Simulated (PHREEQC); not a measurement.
Part of a PHREEQC output (ion-association model, wateq4f.dat) (species under 1e-09 mol/kgw left out):

```
Initial solution 1.

-----------------------------Solution composition------------------------------

	Elements           Molality       Moles

	Cl                3.400e-04   3.400e-04
	Cu(2)             3.000e-02   3.000e-02
	N(5)              2.600e-04   2.600e-04
	Na                3.400e-04   3.400e-04
	S(6)              3.000e-02   3.000e-02

----------------------------Description of solution----------------------------

                                       pH  =   3.845      Charge balance
                                       pe  =   4.000
                        Activity of water  =   0.999
                 Ionic strength (mol/kgw)  =   7.545e-02
                       Mass of water (kg)  =   1.000e+00
                 Total alkalinity (eq/kg)  =  -2.600e-04
                       Temperature (°C)  =   5.00
                  Electrical balance (eq)  =   2.366e-15
 Percent error, 100*(Cat-|An|)/(Cat+|An|)  =   0.00
                               Iterations  =  11
                                  Total H  = 1.110127e+02
                                  Total O  = 5.562700e+01

----------------------------Distribution of species----------------------------

                                               Log       Log       Log    mole V
   Species          Molality    Activity  Molality  Activity     Gamma  cm³/mol

   H+              1.698e-04   1.428e-04    -3.770    -3.845    -0.075      0.00
   H2O             5.551e+01   9.992e-01     1.744    -0.000     0.000     18.02
Cl            3.400e-04
   Cl-             3.374e-04   2.666e-04    -3.472    -3.574    -0.102     (0)
   CuCl+           2.629e-06   2.088e-06    -5.580    -5.680    -0.100     (0)
Cu(2)         3.000e-02
   Cu+2            1.876e-02   8.314e-03    -1.727    -2.080    -0.353     (0)
   CuSO4           1.124e-02   1.143e-02    -1.949    -1.942     0.008     (0)
   CuCl+           2.629e-06   2.088e-06    -5.580    -5.680    -0.100     (0)
   CuOH+           7.325e-07   5.818e-07    -6.135    -6.235    -0.100     (0)
   Cu2(OH)2+2      4.241e-08   1.763e-08    -7.373    -7.754    -0.381     (0)
   Cu(OH)2         8.361e-09   8.507e-09    -8.078    -8.070     0.008     (0)
N(5)          2.600e-04
   NO3-            2.600e-04   2.032e-04    -3.585    -3.692    -0.107     (0)
Na            3.400e-04
   Na+             3.288e-04   2.646e-04    -3.483    -3.577    -0.094     (0)
   NaSO4-          1.116e-05   9.042e-06    -4.952    -5.044    -0.092     (0)
S(6)          3.000e-02
   SO4-2           1.866e-02   7.810e-03    -1.729    -2.107    -0.378     (0)
   CuSO4           1.124e-02   1.143e-02    -1.949    -1.942     0.008     (0)
   HSO4-           9.106e-05   7.286e-05    -4.041    -4.137    -0.097     (0)
   NaSO4-          1.116e-05   9.042e-06    -4.952    -5.044    -0.092     (0)

------------------------------Saturation indices-------------------------------

  Phase               SI** log IAP   log K(278 K,   1 atm)

  Antlerite        -1.26      7.03    8.29  Cu3(OH)4SO4
  Atacamite        -4.52      3.80    8.33  Cu2(OH)3Cl
  Brochantite      -2.70     12.64   15.34  Cu4(OH)6SO4
  Chalcanthite     -1.47     -4.19   -2.72  CuSO4:5H2O
  Cu(OH)2          -3.83      5.61    9.44  Cu(OH)2
  Cu2(OH)3NO3      -6.47      3.68   10.15  Cu2(OH)3NO3
  CuOCuSO4        -11.98      1.42   13.40  CuO:CuSO4
  CuSO4            -8.15     -4.19    3.97  CuSO4
  H2(g)           -15.69    -18.75   -3.06  H2
  H2O(g)           -2.06     -0.00    2.06  H2O
  Halite           -8.69     -7.15    1.53  NaCl
  Langite          -6.24     12.64   18.88  Cu4(OH)6SO4:H2O
  Melanothallite  -13.61     -9.23    4.38  CuCl2
  Mirabilite       -7.15     -9.27   -2.11  Na2SO4:10H2O
  O2(g)           -59.09    -61.80   -2.71  O2
  Tenorite         -2.81      5.61    8.42  CuO
  Thenardite       -9.11     -9.26   -0.15  Na2SO4

**For a gas, SI = log10(fugacity). Fugacity = pressure * phi / 1 atm.
  For ideal gases, phi = 1.
```

Problem. What share of the Na does its main species hold, and what mean charge does dissolved Na carry?

Solution. Na+ holds 97 % of the Na; over all its species the charge per Na is 0.93.

No solid was allowed to form. Away from 25 °C the constants follow the database's enthalpies or fits; those with neither stay at their 25 °C values. Rows of some solids may be left out of the saturation table. The pe isn't typed and stays at its default of 4, so the indices of metals, sulfur and redox gases mean little. Solids whose constants lack an enthalpy keep their 25 °C log K in the table.
